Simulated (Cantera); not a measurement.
# Fluorocarbon and chlorocarbon gases: CCl4 + H2

Charge: 1 mol CCl4, 1.3 mol H2, equilibrated at 0.133 bar.

Equilibrium computed with Cantera from the NASA thermochemical tables; the gas is ideal and each condensed phase is pure. Candidate condensed phases: C, C6H6, C7H8, C8H18; 91 gas species. Rates play no part.

From 1225 °C to 2225 °C the condensed part is C(graphite). The main C-bearing gas is C2Cl2 at 1225 °C and C2HCl at 2225 °C.

```csv
T (°C),x HCl,x Cl,x Cl2,x H2,x H,x C2HCl,n C(graphite)
1225,0.762,0.0655,0.172,1.95e-7,2.08e-8,5.09e-9,1.000
1325,0.743,0.113,0.144,5.78e-7,1.11e-7,2.32e-8,1.000
1425,0.720,0.171,0.108,1.68e-6,5.13e-7,8.73e-8,1.000
1525,0.697,0.231,0.0724,4.98e-6,2.15e-6,2.82e-7,1.000
1625,0.678,0.279,0.0432,1.55e-5,8.42e-6,8.06e-7,1.000
1725,0.665,0.311,0.0240,4.92e-5,3.08e-5,2.08e-6,1.000
1825,0.658,0.329,0.0130,0.000154,0.000105,4.94e-6,1.000
1925,0.653,0.339,0.00709,0.000456,0.000326,1.09e-5,1.000
2025,0.648,0.346,0.00402,0.00125,0.000928,2.22e-5,1.000
2125,0.639,0.353,0.00239,0.00311,0.00241,4.26e-5,0.999
2225,0.623,0.363,0.00151,0.00687,0.00566,7.64e-5,0.999
```
x: gas mole fraction; n: condensed amount in mol.
